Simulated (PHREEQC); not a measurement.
Predominance of Cd at 25 °C: total Cd 0.005 mol/kgw, in an inert sodium salt; pH is set by adding NaOH or an inert acid, and the ionic strength runs from 0.035 to 0.57 mol/kgw over the map. No CO2 enters from the air. The second axis is log10 of total C(4) in mol/kgw; Cd is present as Cd, under 0.21 atm of O2. The run lets Cd(OH)2, Otavite precipitate or redissolve, and no other solid.  Each point names the form that holds most of the Cd.

All values are PHREEQC results (ion-association model, wateq4f.dat), not measurements.

Task: Which form predominates at each of these points? (1) pH 6.81, log total C(4) -5; (2) pH 11.31, log total C(4) -4; (3) pH 5.69, log total C(4) -3.67; (4) pH 6.25, log total C(4) -1; (5) pH 9.62, log total C(4) -3.33.

Result: (1) Cd+2; (2) Cd(OH)2 (solid); (3) Cd+2; (4) Otavite (solid); (5) Cd(OH)2 (solid).

Phases and species missing from the database can't appear, and slow reactions may keep a real system off this map.
